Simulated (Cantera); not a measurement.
Source: NASA polynomial tables (part measured, part estimated), evaluated in Cantera. Values are per mole of reaction as written; species without (g) are pure solids or liquids, kept so even where they would boil at 1 bar. NbO: taken at fixed stoichiometry.

NbO2(g) + Nb = 2 NbO, with ΔH° = -639.3 kJ and ΔS° = -217.2 J/K at 300 K.

Problem. How far is the shortcut ΔG° ≈ ΔH°(300 K) − T·ΔS°(300 K) from the full temperature-dependent value at 2875, 2900, 2925, 2950, 2975 K?

Solution. 
```json
[
 {"T (K)": "2875", "shortcut (kJ)": "-14.8", "full (kJ)": "-137.3", "difference (kJ)": "122.5", "difference in log10 K": "-2.23", "condensed phases": "Nb(l), NbO(l)"},
 {"T (K)": "2900", "shortcut (kJ)": "-9.4", "full (kJ)": "-134.8", "difference (kJ)": "125.4", "difference in log10 K": "-2.26", "condensed phases": "Nb(l), NbO(l)"},
 {"T (K)": "2925", "shortcut (kJ)": "-3.9", "full (kJ)": "-132.2", "difference (kJ)": "128.3", "difference in log10 K": "-2.29", "condensed phases": "Nb(l), NbO(l)"},
 {"T (K)": "2950", "shortcut (kJ)": "1.5", "full (kJ)": "-129.7", "difference (kJ)": "131.2", "difference in log10 K": "-2.32", "condensed phases": "Nb(l), NbO(l)"},
 {"T (K)": "2975", "shortcut (kJ)": "6.9", "full (kJ)": "-127.1", "difference (kJ)": "134.0", "difference in log10 K": "-2.35", "condensed phases": "Nb(l), NbO(l)"}
]
```
The shortcut ignores heat capacities and the phase changes listed.
